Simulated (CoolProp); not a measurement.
The fluid at 293.15 K and 0.159 MPa is throttled through a valve to 0.0534 MPa with no heat exchange. The same conditions are run with several fluids, on thermodynamics alone (safety and materials aside).

Computed with CoolProp (reference Helmholtz-energy equation of state of each fluid (R227EA: Lemmon 2016; cyclopropane: Polt 1992; R1234yf: Lemmon 2022; nitrous oxide: Lemmon 2006; R1132(E): Akasaka 2024)). The equations of Platzer and Polt are older, rougher fits.

```csv
fluid,temperature change (K),final density (kg/m³)
R227EA,-2.1,?
cyclopropane,?,?
R1234yf,-2.1,2.55
nitrous oxide,-1.2,?
R1132(E),-1.8,1.42
```

Q: Complete the blanks.

A: 
- R227EA, final density (kg/m³): 3.81
- cyclopropane, temperature change (K): -2.8
- cyclopropane, final density (kg/m³): 0.939
- nitrous oxide, final density (kg/m³): 0.971
